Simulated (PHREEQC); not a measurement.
PHREEQC input (ion-association model, phreeqc.dat):

```
SOLUTION 1
  temp 5
  pressure 500
  units mol/kgw
  pH 7 charge
  P 0.067
  S(6) 0.098
END
```

Output (species under 1e-08 mol/kgw left out):

```
Initial solution 1.

-----------------------------Solution composition------------------------------

	Elements           Molality       Moles

	P                 6.700e-02   6.700e-02
	S(6)              9.800e-02   9.800e-02

----------------------------Description of solution----------------------------

                                       pH  =   0.938      Charge balance
                                       pe  =   4.000
    Specific Conductance (µS/cm,   5°C)  = 28349
                        Density (g/cm³)  =   1.03427
                               Volume (L)  =   0.98251
                        Activity of water  =   0.995
                 Ionic strength (mol/kgw)  =   1.791e-01
                       Mass of water (kg)  =   1.000e+00
                 Total alkalinity (eq/kg)  =  -2.630e-01
                       Temperature (°C)  =   5.00
                           Pressure (atm)  = 500.00
                  Electrical balance (eq)  =  -6.253e-14
 Percent error, 100*(Cat-|An|)/(Cat+|An|)  =  -0.00
                               Iterations  =  10
                                  Total H  = 1.114094e+02
                                  Total O  = 5.616622e+01

----------------------------Distribution of species----------------------------

                                               Log       Log       Log    mole V
   Species          Molality    Activity  Molality  Activity     Gamma  cm³/mol

   H+              1.424e-01   1.154e-01    -0.846    -0.938    -0.091      0.00
   H2O             5.551e+01   9.948e-01     1.744    -0.002     0.000     17.60
P             6.700e-02
   H3PO4           5.926e-02   6.176e-02    -1.227    -1.209     0.018     44.37
   H2PO4-          7.738e-03   5.906e-03    -2.111    -2.229    -0.117     33.85
   HPO4-2          1.446e-08   4.736e-09    -7.840    -8.325    -0.485     10.09
S(6)          9.800e-02
   HSO4-           6.131e-02   4.674e-02    -1.213    -1.330    -0.118     37.98
   SO4-2           3.669e-02   1.182e-02    -1.435    -1.927    -0.492      8.43

------------------------------Saturation indices-------------------------------

  Phase               SI** log IAP   log K(278 K, 500 atm)

  H2(g)            -9.90    -13.20   -3.30  H2
  H2O(g)           -1.89     -0.00    1.89  H2O
  O2(g)           -70.39    -73.37   -2.98  O2

**For a gas, SI = log10(fugacity). Fugacity = pressure * phi / 1 atm.
  For ideal gases, phi = 1.
```

This is a speciation only: nothing precipitates in the calculation. Under pressure, the constants of complexes without a molar volume in the database are unreliable. At this temperature some constants are extrapolated from 25 °C, and those without enthalpy data are left unchanged. Rows of some solids may be left out of the saturation table. The pe isn't typed and stays at its default of 4, so the indices of metals, sulfur and redox gases mean little. Solids whose constants lack an enthalpy keep their 25 °C log K in the table. Solids without a molar volume get a wrong pressure term in the table.
